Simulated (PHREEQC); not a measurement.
PHREEQC input (ion-association model, wateq4f.dat):

```
SOLUTION_MASTER_SPECIES
  Tma  Tma+  0  Tma  74.145  # tetramethylammonium, taken as a free cation
SOLUTION_SPECIES
  Tma+ = Tma+
    -log_k 0
    -gamma 4.0 0
SOLUTION 1
  temp 25
  units mol/kgw
  pH 7 charge
  F 0.242
  Tma 0.19
END
```

Output (species under 1e-10 mol/kgw left out):

```
Initial solution 1.

-----------------------------Solution composition------------------------------

	Elements           Molality       Moles

	F                 2.420e-01   2.420e-01
	Tma               1.900e-01   1.900e-01

----------------------------Description of solution----------------------------

                                       pH  =   3.792      Charge balance
                                       pe  =   4.000
                        Activity of water  =   0.993
                 Ionic strength (mol/kgw)  =   1.902e-01
                       Mass of water (kg)  =   1.000e+00
                 Total alkalinity (eq/kg)  =  -5.200e-02
                       Temperature (°C)  =  25.00
                  Electrical balance (eq)  =  -5.096e-14
 Percent error, 100*(Cat-|An|)/(Cat+|An|)  =  -0.00
                               Iterations  =   9
                                  Total H  = 1.110644e+02
                                  Total O  = 5.550622e+01

----------------------------Distribution of species----------------------------

                                               Log       Log       Log    mole V
   Species          Molality    Activity  Molality  Activity     Gamma  cm³/mol

   H+              2.020e-04   1.615e-04    -3.695    -3.792    -0.097      0.00
   H2O             5.551e+01   9.930e-01     1.744    -0.003     0.000     18.07
F             2.420e-01
   F-              1.709e-01   1.215e-01    -0.767    -0.915    -0.148     (0)
   HF              2.817e-02   2.944e-02    -1.550    -1.531     0.019     (0)
   HF2-            1.930e-02   1.372e-02    -1.714    -1.863    -0.148     (0)
   H2F2            2.161e-03   2.258e-03    -2.665    -2.646     0.019     (0)
Tma           1.900e-01
   Tma+            1.900e-01   1.372e-01    -0.721    -0.863    -0.141     (0)

------------------------------Saturation indices-------------------------------

  Phase               SI** log IAP   log K(298 K,   1 atm)

  H2(g)           -15.58    -18.73   -3.15  H2
  H2O(g)           -1.51     -0.00    1.51  H2O
  O2(g)           -52.03    -54.92   -2.89  O2

**For a gas, SI = log10(fugacity). Fugacity = pressure * phi / 1 atm.
  For ideal gases, phi = 1.
```

This is a speciation only: nothing precipitates in the calculation. (CH3)4N+ isn't in the database: it is added as a free cation with an ion size of 4 Å. Rows of some solids may be left out of the saturation table. The pe isn't typed and stays at its default of 4, so the indices of metals, sulfur and redox gases mean little.
